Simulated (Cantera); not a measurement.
An isothermal, constant-pressure homogeneous reactor starts with C₂H₄ : O₂ : N₂ = 0.0062 : 0.011 : 1 (molar parts), equivalence ratio 1.7, at 1150 K and 1.80 bar.

Computed with Cantera and GRI-Mech 3.0 (53 species, 325 reactions). GRI-Mech 3.0 was tuned for natural gas; its chemistry of ethylene as a main component is partial and can be far from experiment.

Predict: x(C₂H₄) at 5.00 s; x(O₂) at 5.00 s; x(C₂H₂) at 5.00 s; x(CO) at 5.00 s.


| Quantity | Result |
|---|---|
| x(C₂H₄) at 5.00 s | 1.65e-5 (gas-phase equilibrium <1e-12) |
| x(O₂) at 5.00 s | 2.04e-5 (gas-phase equilibrium <1e-12) |
| x(C₂H₂) at 5.00 s | 5.91e-5 (gas-phase equilibrium <1e-12) |
| x(CO) at 5.00 s | 0.00957 (gas-phase equilibrium 0.00766) |
